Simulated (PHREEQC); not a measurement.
Polishing slurry liquid with arsenic or selenium liquor (model solution)

Solution A (0.0028 mol/kgw KOH, 4e-07 mol/kgw H4SiO4 and 0.0032 mol/kgw CO2) is mixed with solution B (0.0012 mol/kgw Na2HAsO4, 0.0082 mol/kgw HCl and 0.0019 mol/kgw CuSO4) at 25 °C; shares are by mass of water, 1 kg in all. O2 is buffered at 0.21 atm. CO2 from the air is kept out. The run lets Cu(OH)2, Malachite, Brochantite, Antlerite, Atacamite, Chalcedony, Cu3(AsO4)2:6w, Halite, Mirabilite, Chalcanthite, Nahcolite, Natron precipitate or redissolve, and no other solid.

Equilibrium calculation in PHREEQC: ion-association model, wateq4f.dat.

Q: Predict pH at share of solution B = 0.1, 0.2, 0.7, 1.

A: 
```csv
share of solution B,pH
0.1,6.35
0.2,5.59
0.7,2.49
1,2.27
```

The database has no arsenate complexes of Cu.
